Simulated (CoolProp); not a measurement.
A single-stage vapour-compression cycle with R1234ze(E): evaporating at 250.15 K (dew point), condensing at 284.15 K (bubble point), superheat 2 K, subcooling 8 K, compressor efficiency 0.85, no pressure losses. Each further row changes one setting.

Model: reference Helmholtz-energy equation of state, Thol 2016, in CoolProp.

```csv
case,cooling COP,pressure ratio,discharge temperature (K),refrigerating effect (kJ/kg),volumetric capacity (kJ/m³)
as stated,5.76,3.76,291.6,166,792
evaporating temperature 255.15 K,7.03,3.02,290.4,169,996
condensing temperature 279.15 K,6.91,3.17,286.2,172,824
subcooling 13 K,5.99,3.76,291.6,172,824
superheat 12 K,5.78,3.76,301.9,174,796
compressor efficiency 0.75,5.08,3.76,295.7,166,792
```
